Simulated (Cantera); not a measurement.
What does this Cantera script print?

```python
import numpy as np
import cantera as ct

gas_names = """
    C CF CF2 CF3 CF4 C2 C2F2 C2F4 C3 C4 C5 F F2
""".split()
cond_names = """
    C(gr)
""".split()


# ... load() reads the species with a 1 bar reference pressure and builds the phases ...
atoms = {
    'CF4': {'C': 1, 'F': 4},
    'F2': {'F': 2},
}
top_T = {'C(gr)': 4500}  # K; cautious upper limits of use, not melting points


# ... equilibrate(T, P, feed) seeds the gas with the atoms and calls Mixture.equilibrate('TP', solver="vcs", rtol=1e-11, max_steps=5000) ...
results = []
feed = {'CF4': 1, 'F2': 0.12}  # mol
T = 2600  # K
P = 13332.2  # Pa
mix = equilibrate(T, P, feed)
results.append((T, P, feed, dict(zip(mix.species_names, mix.species_moles))))
x = sorted(zip(gas.X, gas.species_names), reverse=True)
print(f"T = {T:g} K  P = {P:g} Pa  gas = {mix.phase_moles(0):.4g} mol")
print("   x: " + "  ".join(f"{s} {v:.3e}" for v, s in x if v > 0.001))
print("   condensed (mol): " + ("  ".join(f"{mix.phase(i).name} {mix.phase_moles(i):.4g}"
      for i in range(1, mix.n_phases) if mix.phase_moles(i) > 1e-12) or "none"))
```

Output:

```
T = 2600 K  P = 13332.2 Pa  gas = 2.156 mol
   x: F 5.361e-01  CF4 2.424e-01  CF2 1.991e-01  CF3 2.022e-02  CF 2.108e-03
   condensed (mol): none
```

Cantera equilibrium calculation (NASA polynomials, part measured and part estimated; ideal gas, pure solids and liquids). Gases not in the tables: C2F6 and larger saturated fluorocarbons.
